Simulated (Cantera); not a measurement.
Input (Python, Cantera) and output of one run.

```python
import numpy as np
import cantera as ct

gas_names = """
    N NO2
""".split()
cond_names = """
    NbO2(I) NbO2(II) NbO2(III) NbO2(L) NbO(s) NbO(L)
""".split()


# ... load() reads the species with a 1 bar reference pressure and builds the phases ...
species = {s.name: s for s in load("nasa_gas.yaml", gas_names) + load("nasa_condensed.yaml", cond_names)}
# Each term lists the table entries of one substance; the one whose range holds T is used.
reactions = {
    'N(g) + 2 NbO2 = NO2(g) + 2 NbO':
        [(-1, ['N']), (-2, ['NbO2(I)', 'NbO2(II)', 'NbO2(III)', 'NbO2(L)']), (1, ['NO2']), (2, ['NbO(s)', 'NbO(L)'])],
}


def pick(names, T):
    return next(species[n] for n in names if species[n].thermo.min_temp <= T <= species[n].thermo.max_temp)


results = []
for label, terms in reactions.items():
    print(label)
    print("     T/K   dH/kJ  dS/(J/K)   dG/kJ   log10 K")
    for T in [300, 1823, 1923, 2023, 2123, 2223, 2323]:
        used = [(nu, pick(names, T)) for nu, names in terms]
        dH = sum(nu * s.thermo.h(T) for nu, s in used) / 1e6
        dS = sum(nu * s.thermo.s(T) for nu, s in used) / 1e3
        dG = dH - T * dS / 1e3
        logK = -dG * 1e6 / (ct.gas_constant * T * np.log(10))
        results.append((label, T, dH, dS, dG, logK, [s.name for _, s in used]))
        print(f"{T:8g} {dH:8.1f} {dS:8.1f} {dG:8.1f} {logK:8.2f}")
```

Output:

```
N(g) + 2 NbO2 = NO2(g) + 2 NbO
     T/K   dH/kJ  dS/(J/K)   dG/kJ   log10 K
     300    312.1     69.8    291.1   -50.69
    1823    266.4     18.2    233.3    -6.68
    1923    265.4     17.6    231.5    -6.29
    2023    264.6     17.2    229.8    -5.93
    2123    264.0     16.9    228.1    -5.61
    2223    249.2      8.9    229.5    -5.39
    2323    246.8      7.8    228.6    -5.14
```

Cantera with NASA thermochemical tables; ideal gases at 1 bar, condensed phases pure. NbO: taken at fixed stoichiometry. Condensed species are held in their standard states even where they would react or evaporate.
